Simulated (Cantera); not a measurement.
Stirred combustor or abatement burner

A perfectly stirred reactor is fed with 4.55 % C₂H₄, 25.8 % O₂, 69.7 % N₂, at 140000 Pa; it is adiabatic with a 625 K inlet, and is followed from long to short residence time, starting on the burning branch (τ in s: 0.048, 0.02, 0.008, 0.0033, 0.0013, 0.00055, 0.00022, 9.2e-05, 3.8e-05, 1.5e-05, 6.3e-06).

Detailed kinetics in Cantera: GRI-Mech 3.0 (53 species, 325 reactions). GRI-Mech 3.0 was tuned for natural gas; its chemistry of ethylene as a main component is partial and can be far from experiment.

| τ (s) | T (K) | x C₂H₄ | x O₂ | x HO₂ | x OH | x C₂H₆ |
|---|---|---|---|---|---|---|
| 0.048 | 2189 | 1.83e-6 | 0.120 | 3.90e-6 | 0.00402 | <1e-12 |
| 0.020 | 2183 | 3.83e-6 | 0.120 | 4.00e-6 | 0.00445 | <1e-12 |
| 0.0080 | 2168 | 7.56e-6 | 0.120 | 4.37e-6 | 0.00524 | 1.43e-12 |
| 0.0033 | 2142 | 1.36e-5 | 0.120 | 5.47e-6 | 0.00631 | 4.59e-12 |
| 0.0013 | 2098 | 2.47e-5 | 0.121 | 8.14e-6 | 0.00758 | 1.54e-11 |
| 0.00055 | 2041 | 4.41e-5 | 0.122 | 1.29e-5 | 0.00861 | 5.00e-11 |
| 0.00022 | 1963 | 8.76e-5 | 0.123 | 2.19e-5 | 0.00923 | 2.14e-10 |
| 9.2e-5 | 1871 | 0.000190 | 0.127 | 3.75e-5 | 0.00908 | 1.18e-9 |
| 3.8e-5 | 1756 | 0.000534 | 0.135 | 7.49e-5 | 0.00787 | 1.27e-8 |
| 1.5e-5 | 625 | 0.0455 | 0.258 | <1e-12 | <1e-12 | <1e-12 |
| 6.3e-6 | 625 | 0.0455 | 0.258 | <1e-12 | <1e-12 | <1e-12 |
x: mole fraction; the columns are a selection and need not sum to one.
